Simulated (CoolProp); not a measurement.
A single-stage vapour-compression cycle with the fluid: evaporating at 279.15 K (dew point), condensing at 340.15 K (bubble point), superheat 8 K, subcooling 8 K, compressor efficiency 0.65, no pressure losses. The same conditions are run with several fluids, on thermodynamics alone (safety and materials aside).

Model: reference Helmholtz-energy equation of state of each fluid (the fluoroketone C6F12O (FK-5-1-12): McLinden 2015; 1-butene: Lemmon 2005; n-butane: Bücker 2006; R245fa: Akasaka 2015; cyclopentane: Gedanitz 2015; ammonia: Gao 2020), in CoolProp.

```
fluid                                cooling COP  pressure ratio  discharge temperature (K)  refrigerating effect (kJ/kg)  volumetric capacity (kJ/m³)
-----------------------------------  -----------  --------------  -------------------------  ----------------------------  ---------------------------
the fluoroketone C6F12O (FK-5-1-12)          ___            10.7                      340.2                          48.0                          109
1-butene                                    2.39            5.61                        ___                           268                         1060
n-butane                                    2.37            5.86                      357.8                           ___                          857
R245fa                                      2.38            8.08                      358.9                           137                          553
cyclopentane                                2.59            9.29                      383.0                           ___                          185
ammonia                                     2.34            5.78                        ___                          1000                         4110
```

Question: Complete the blanks.

Answer: 
- the fluoroketone C6F12O (FK-5-1-12), cooling COP: 1.90
- 1-butene, discharge temperature (K): 366.1
- n-butane, refrigerating effect (kJ/kg): 261
- cyclopentane, refrigerating effect (kJ/kg): 330
- ammonia, discharge temperature (K): 482.1

The compression ends wet for: the fluoroketone C6F12O (FK-5-1-12).
